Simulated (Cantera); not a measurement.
Fluorocarbon and chlorocarbon gases: CCl₄ + H₂

Feed: 1 mol CCl₄, 0.11 mol H₂, at 2377 °C.

These are equilibrium values from Cantera (NASA tables, ideal gas, pure condensed phases), not measurements of a reactor. Candidate condensed phases: C, C₆H₆, C₇H₈, C₈H₁₈; 91 gas species. Equilibrium is a limit: real reactors are often held back by kinetics, nucleation or transport.

```csv
P (Pa),x Cl,x C₃,x HCl,x C,x H,x Cl₂,n C(graphite)
1,0.844,0.0459,0.000254,0.0544,0.0461,3.03e-7,0
5.20,0.865,0.0607,0.00135,0.0199,0.0461,1.65e-6,0
27,0.926,0.0166,0.00712,0.00431,0.0437,9.85e-6,0.752
140,0.943,0.00320,0.0241,0.000831,0.0280,5.29e-5,0.953
720,0.945,0.000621,0.0438,0.000162,0.00988,0.000273,0.991
3700,0.944,0.000121,0.0524,3.14e-5,0.00230,0.00140,0.998
19000,0.937,2.36e-5,0.0548,6.12e-6,0.000472,0.00710,0.999
100000,0.907,4.47e-6,0.0568,1.16e-6,9.60e-5,0.0350,0.996
```
x: gas mole fraction; n: condensed amount in mol.

From 0.00750 Torr to 0.0390 Torr nothing is condensed. From 0.203 Torr to 750 Torr the condensed part is C(graphite). The main C-bearing gas is C₃ at 0.00750 Torr and C₂Cl₂ at 750 Torr.
